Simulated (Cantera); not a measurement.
## Reactions in the system Cr-H-N-O

Standard-state values (1 bar) from the NASA 1993 polynomials, evaluated with Cantera. Values are per mole of reaction as written; species without (g) are pure solids or liquids, kept so even where they would boil at 1 bar.

2 NH3(g) + 2 Cr2O3 = 3 H2O2(g) + 2 CrN + 2 Cr

| T (K) | ΔH° (kJ) | ΔS° (J/K) | ΔG° (kJ) | log10 K |
|---|---|---|---|---|
| 1323 | 1706.4 | 258.5 | 1364.4 | -53.87 |
| 1373 | 1706.5 | 258.5 | 1351.5 | -51.42 |
| 1423 | 1706.6 | 258.6 | 1338.6 | -49.13 |
| 1473 | 1706.9 | 258.8 | 1325.6 | -47.01 |
| 1523 | 1707.2 | 259.0 | 1312.7 | -45.02 |
| 1573 | 1707.6 | 259.3 | 1299.7 | -43.16 |
| 1623 | 1708.1 | 259.6 | 1286.8 | -41.41 |
| 1673 | 1708.8 | 260.0 | 1273.8 | -39.77 |
| 1723 | 1709.5 | 260.4 | 1260.8 | -38.22 |
| 1773 | 1710.2 | 260.9 | 1247.7 | -36.76 |
